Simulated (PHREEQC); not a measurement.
Part of a PHREEQC output (ion-association model, phreeqc.dat) (species under 1e-09 mol/kgw left out):

```
Initial solution 1.

-----------------------------Solution composition------------------------------

	Elements           Molality       Moles

	Ca                1.760e-03   1.760e-03
	Cl                5.090e-03   5.090e-03
	K                 2.260e-03   2.260e-03
	Mg                7.840e-04   7.840e-04
	Mn(2)             3.570e-05   3.570e-05
	Na                7.072e-03   7.072e-03  Charge balance
	Pb                2.850e-06   2.850e-06
	S(6)              4.850e-03   4.850e-03

----------------------------Description of solution----------------------------

                                       pH  =   3.670
                                       pe  =  12.100
    Specific Conductance (µS/cm,  20°C)  = 1464
                        Density (g/cm³)  =   0.99906
                               Volume (L)  =   1.00193
                        Activity of water  =   1.000
                 Ionic strength (mol/kgw)  =   1.974e-02
                       Mass of water (kg)  =   1.000e+00
                 Total alkalinity (eq/kg)  =  -2.926e-04
                       Temperature (°C)  =  20.00
                  Electrical balance (eq)  =   1.735e-18
 Percent error, 100*(Cat-|An|)/(Cat+|An|)  =   0.00
                               Iterations  =   9
                                  Total H  = 1.110127e+02
                                  Total O  = 5.552562e+01

----------------------------Distribution of species----------------------------

                                               Log       Log       Log    mole V
   Species          Molality    Activity  Molality  Activity     Gamma  cm³/mol

   H+              2.400e-04   2.138e-04    -3.620    -3.670    -0.050      0.00
   H2O             5.551e+01   9.996e-01     1.744    -0.000     0.000     18.05
Ca            1.760e-03
   Ca+2            1.413e-03   8.363e-04    -2.850    -3.078    -0.228    -17.89
   CaSO4           3.464e-04   3.480e-04    -3.460    -3.458     0.002      7.30
   CaHSO4+         5.234e-07   4.566e-07    -6.281    -6.340    -0.059     (0)
Cl            5.090e-03
   Cl-             5.089e-03   4.427e-03    -2.293    -2.354    -0.061     18.00
   MnCl+           3.534e-07   3.094e-07    -6.452    -6.510    -0.058     -4.37
   PbCl+           1.539e-07   1.343e-07    -6.813    -6.872    -0.059      7.82
   PbCl2           1.031e-09   1.036e-09    -8.987    -8.985     0.002     34.54
K             2.260e-03
   K+              2.226e-03   1.934e-03    -2.653    -2.713    -0.061      8.93
   KSO4-           3.447e-05   3.024e-05    -4.463    -4.519    -0.057     34.06
Mg            7.840e-04
   Mg+2            6.040e-04   3.616e-04    -3.219    -3.442    -0.223    -21.33
   MgSO4           1.800e-04   1.808e-04    -3.745    -3.743     0.002      5.63
Mn(2)         3.570e-05
   Mn+2            2.865e-05   1.715e-05    -4.543    -4.766    -0.223    -19.52
   MnSO4           6.700e-06   6.730e-06    -5.174    -5.172     0.002     24.92
   MnCl+           3.534e-07   3.094e-07    -6.452    -6.510    -0.058     -4.37
Na            7.072e-03
   Na+             6.990e-03   6.113e-03    -2.156    -2.214    -0.058     -1.60
   NaSO4-          8.222e-05   7.213e-05    -4.085    -4.142    -0.057     14.80
Pb            2.850e-06
   Pb+2            1.493e-06   8.643e-07    -5.826    -6.063    -0.237    -15.18
   PbSO4           1.176e-06   1.182e-06    -5.929    -5.928     0.002     (0)
   PbCl+           1.539e-07   1.343e-07    -6.813    -6.872    -0.059      7.82
   Pb(SO4)2-2      2.604e-08   1.508e-08    -7.584    -7.822    -0.237     (0)
   PbCl2           1.031e-09   1.036e-09    -8.987    -8.985     0.002     34.54
S(6)          4.850e-03
   SO4-2           4.146e-03   2.431e-03    -2.382    -2.614    -0.232     14.19
   CaSO4           3.464e-04   3.480e-04    -3.460    -3.458     0.002      7.30
   MgSO4           1.800e-04   1.808e-04    -3.745    -3.743     0.002      5.63
   NaSO4-          8.222e-05   7.213e-05    -4.085    -4.142    -0.057     14.80
   HSO4-           5.206e-05   4.541e-05    -4.283    -4.343    -0.059     40.00
   KSO4-           3.447e-05   3.024e-05    -4.463    -4.519    -0.057     34.06
   MnSO4           6.700e-06   6.730e-06    -5.174    -5.172     0.002     24.92
   PbSO4           1.176e-06   1.182e-06    -5.929    -5.928     0.002     (0)
   CaHSO4+         5.234e-07   4.566e-07    -6.281    -6.340    -0.059     (0)
   Pb(SO4)2-2      2.604e-08   1.508e-08    -7.584    -7.822    -0.237     (0)

------------------------------Saturation indices-------------------------------

  Phase               SI** log IAP   log K(293 K,   1 atm)

  Anglesite        -0.86     -8.68   -7.82  PbSO4
  Gypsum           -1.11     -5.69   -4.58  CaSO4:2H2O
  H2(g)           -31.58    -34.67   -3.09  H2
  H2O(g)           -1.63     -0.00    1.63  H2O
  Halite           -6.13     -4.57    1.57  NaCl
  Hausmannite     -23.03     39.26   62.29  Mn3O4
  Manganite        -7.00     18.34   25.34  MnOOH
  O2(g)           -21.83    -24.69   -2.85  O2
  Pb(OH)2          -7.05      1.28    8.32  Pb(OH)2
  Pyrochroite     -12.63      2.57   15.20  Mn(OH)2
  Pyrolusite       -8.08     34.11   42.19  MnO2:H2O
  Sylvite          -5.94     -5.07    0.87  KCl

**For a gas, SI = log10(fugacity). Fugacity = pressure * phi / 1 atm.
  For ideal gases, phi = 1.
```

Task: What share of the Na does its main species hold, and what mean charge does dissolved Na carry?

Result: Na+ holds 99 % of the Na; over all its species the charge per Na is 0.98.

This is a speciation only: nothing precipitates in the calculation. Rows of some solids may be left out of the saturation table.
